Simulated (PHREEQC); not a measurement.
PHREEQC input (ion-association model, wateq4f.dat):

```
SOLUTION_SPECIES
  PO4-3 + 3H+ = H3PO4  # constants of phreeqc.dat
    -log_k 21.721
    -delta_h -10.1 kJ
SOLUTION 1
  temp 25
  units mol/kgw
  pH 7 charge
  P 0.016
  S(6) 0.00034
  As(5) 1.6e-05
END
```

Output:

```
Initial solution 1.

-----------------------------Solution composition------------------------------

	Elements           Molality       Moles

	As(5)             1.600e-05   1.600e-05
	P                 1.600e-02   1.600e-02
	S(6)              3.400e-04   3.400e-04

----------------------------Description of solution----------------------------

                                       pH  =   2.112      Charge balance
                                       pe  =   4.000
                        Activity of water  =   1.000
                 Ionic strength (mol/kgw)  =   8.644e-03
                       Mass of water (kg)  =   1.000e+00
                 Total alkalinity (eq/kg)  =  -1.670e-02
                       Temperature (°C)  =  25.00
                  Electrical balance (eq)  =  -2.587e-14
 Percent error, 100*(Cat-|An|)/(Cat+|An|)  =  -0.00
                               Iterations  =   9
                                  Total H  = 1.110612e+02
                                  Total O  = 5.557164e+01

----------------------------Distribution of species----------------------------

                                               Log       Log       Log    mole V
   Species          Molality    Activity  Molality  Activity     Gamma  cm³/mol

   H+              8.427e-03   7.735e-03    -2.074    -2.112    -0.037      0.00
   OH-             1.428e-12   1.294e-12   -11.845   -11.888    -0.043     (0)
   H2O             5.551e+01   9.996e-01     1.744    -0.000     0.000     18.07
As(5)         1.600e-05
   H3AsO4          9.328e-06   9.347e-06    -5.030    -5.029     0.001     (0)
   H2AsO4-         6.672e-06   6.056e-06    -5.176    -5.218    -0.042     (0)
   HAsO4-2         7.979e-11   5.417e-11   -10.098   -10.266    -0.168     (0)
   AsO4-3          3.748e-20   1.568e-20   -19.426   -19.805    -0.379     (0)
H(0)          8.455e-16
   H2              4.227e-16   4.236e-16   -15.374   -15.373     0.001     (0)
O(0)          0.000e+00
   O2              0.000e+00   0.000e+00   -61.635   -61.634     0.001     (0)
P             1.600e-02
   H3PO4           8.137e-03   8.153e-03    -2.090    -2.089     0.001     (0)
   H2PO4-          7.863e-03   7.159e-03    -2.104    -2.145    -0.041     (0)
   HPO4-2          8.394e-08   5.747e-08    -7.076    -7.241    -0.165     (0)
   PO4-3           7.856e-18   3.349e-18   -17.105   -17.475    -0.370     (0)
S(6)          3.400e-04
   SO4-2           2.171e-04   1.485e-04    -3.663    -3.828    -0.165     (0)
   HSO4-           1.229e-04   1.117e-04    -3.910    -3.952    -0.042     (0)

------------------------------Saturation indices-------------------------------

  Phase               SI** log IAP   log K(298 K,   1 atm)

  As2O5(cr)       -18.29    -10.06    8.23  As2O5
  H2(g)           -12.22    -15.37   -3.15  H2
  H2O(g)           -1.51     -0.00    1.51  H2O
  O2(g)           -58.74    -61.63   -2.89  O2

**For a gas, SI = log10(fugacity). Fugacity = pressure * phi / 1 atm.
  For ideal gases, phi = 1.
```

This is a speciation only: nothing precipitates in the calculation. H3PO4, which wateq4f.dat lacks, is added to it with the constant of phreeqc.dat. Rows of some solids may be left out of the saturation table. The pe isn't typed and stays at its default of 4, so the indices of metals, sulfur and redox gases mean little.
